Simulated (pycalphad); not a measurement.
Computed with pycalphad from the COST 507 light-alloy database (1999), at 1 atm. The database dates from 1999; later assessments differ in places, in temperatures and in the compounds included. Amounts are mole fractions of atoms. Diffusion is slow at the low end, where real alloys seldom reach equilibrium.

### Question
Give the equilibrium state of N-41.1B (at.%) at 2875 K.

### Answer
gas, fraction 0.589, with 0.06 B at.%; liquid, fraction 0.411, with 99.99 B at.%.

### Question
Give the equilibrium state of N-41.1B (at.%) at 625 K.

### Answer
```
T = 625.00 K, P = 101325 Pa, N = 1 mol of atoms
G = -118331 J/mol, H = -97846 J/mol, S = 32.78 J/(mol K)  (SER reference)
chemical potentials (J/mol): N -61830, B -199302
phase             fraction       x(N)       x(B)
BN_HP4              0.8220     0.5000     0.5000
GAS                 0.1780     1.0000    1.5e-14
```

Database names, with the compositions (at.%) that they take in these runs: BN_HP4: N 50 B 50.
